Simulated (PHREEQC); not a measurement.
Polishing slurry liquid (model solution)

Dissolve 85 mmol/kgw NH3 and 0.0011 mmol/kgw H4SiO4 at 65 °C. Closed to the air; pH follows from the charge balance.

All values are PHREEQC results (ion-association model, phreeqc.dat), not measurements.

Question: Give the saturation index SI = log(IAP/K) of Quartz (SiO2), SiO2(a) (SiO2), Chalcedony (SiO2), before anything precipitates. Which could form?

Answer: Quartz -3.24; SiO2(a) -4.28; Chalcedony -3.56. All of them are undersaturated. (pH 10.00.)

At this temperature some constants are extrapolated from 25 °C, and those without enthalpy data are left unchanged.

A positive SI says that a solid can form, not how fast.
